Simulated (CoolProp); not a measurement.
A single-stage vapour-compression cycle with CHF3 (R23): evaporating at 226.15 K (dew point), condensing at 280.15 K (bubble point), superheat 2 K, subcooling 5 K, compressor efficiency 0.7, no pressure losses. Each further row changes one setting.

Computed with CoolProp (reference Helmholtz-energy equation of state, Penoncello 2003).

```csv
case,cooling COP,pressure ratio,discharge temperature (K),refrigerating effect (kJ/kg),volumetric capacity (kJ/m³)
as stated,2.04,5.56,337.5,135,3060
evaporating temperature 231.15 K,___,4.58,330.4,136,___
condensing temperature 275.15 K,___,4.87,328.3,144,3250
subcooling 10 K,2.18,5.56,337.5,144,3260
superheat 12 K,___,5.56,350.9,144,3040
compressor efficiency 0.6,1.75,5.56,348.7,135,3060
```

Task: Complete the blanks.

Result: 
- evaporating temperature 231.15 K, cooling COP: 2.36
- evaporating temperature 231.15 K, volumetric capacity (kJ/m³): 3740
- condensing temperature 275.15 K, cooling COP: 2.37
- superheat 12 K, cooling COP: 2.03
